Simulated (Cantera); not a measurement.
Cantera run, input and output.

```python
import numpy as np
import cantera as ct

gas = ct.Solution("gri30.yaml")
gas.TPX = 400, 840000, {'C2H4': 1, 'O2': 3.16, 'N2': 22.7}
inlet = ct.Reservoir(gas, clone=True)
gas.equilibrate("HP")  # start burning
reactor = ct.IdealGasConstPressureReactor(gas, energy="on", clone=False)
exhaust = ct.Reservoir(gas, clone=True)
tau = [0.17, 0.067, 0.027, 0.01, 0.0041, 0.0016, 0.00065, 0.00026, 0.0001, 4e-05, 1.6e-05, 6.2e-06][0]
for a, b in ((inlet, reactor), (reactor, exhaust)):
    ct.MassFlowController(a, b, mdot=lambda t: reactor.mass / tau)
net = ct.ReactorNet([reactor])
show = ['C2H4', 'O2', 'H2O2', 'CH3', 'C2H']

rows = []
print(f"{'tau/s':>10s}{'T/K':>9s}" + "".join(f"{s:>11s}" for s in show))
for tau in [0.17, 0.067, 0.027, 0.01, 0.0041, 0.0016, 0.00065, 0.00026, 0.0001, 4e-05, 1.6e-05, 6.2e-06]:
    net.initial_time = 0.0
    net.advance(30 * tau)
    before = gas.X
    net.advance(40 * tau)
    drift = np.max(np.abs(gas.X - before) / (gas.X + 1e-9))
    rows.append([gas.T, *gas[show].X, drift])
    print(f"{tau:10.3e}{gas.T:9.1f}" + "".join(f"{x:11.3e}" for x in gas[show].X))
```

It prints:

```
     tau/s      T/K       C2H4         O2       H2O2        CH3        C2H
 1.700e-01   1795.5  2.112e-06  6.132e-03  4.834e-08  1.348e-07  2.444e-09
 6.700e-02   1792.4  4.073e-06  6.293e-03  7.339e-08  2.720e-07  4.759e-09
 2.700e-02   1787.6  7.568e-06  6.563e-03  1.107e-07  5.397e-07  8.809e-09
 1.000e-02   1778.9  1.461e-05  7.066e-03  1.719e-07  1.136e-06  1.658e-08
 4.100e-03   1766.5  2.609e-05  7.796e-03  2.519e-07  2.188e-06  2.809e-08
 1.600e-03   1746.5  4.815e-05  8.994e-03  3.727e-07  4.307e-06  4.666e-08
 6.500e-04   1717.4  8.908e-05  1.079e-02  5.401e-07  8.326e-06  7.135e-08
 2.600e-04   1669.1  1.846e-04  1.392e-02  7.994e-07  1.756e-05  9.903e-08
 1.000e-04    400.0  3.723e-02  1.176e-01 -1.464e-18 -1.473e-23  1.969e-46
 4.000e-05    400.0  3.723e-02  1.176e-01 -2.064e-21 -2.021e-26  1.725e-54
 1.600e-05    400.0  3.723e-02  1.176e-01 -1.304e-22 -1.272e-27  1.152e-57
 6.200e-06    400.0  3.723e-02  1.176e-01 -8.237e-24 -8.021e-29  4.631e-60
```

Model: GRI-Mech 3.0 (53 species, 325 reactions), integrated in Cantera. GRI-Mech 3.0 was tuned for natural gas; its chemistry of ethylene as a main component is partial and can be far from experiment.
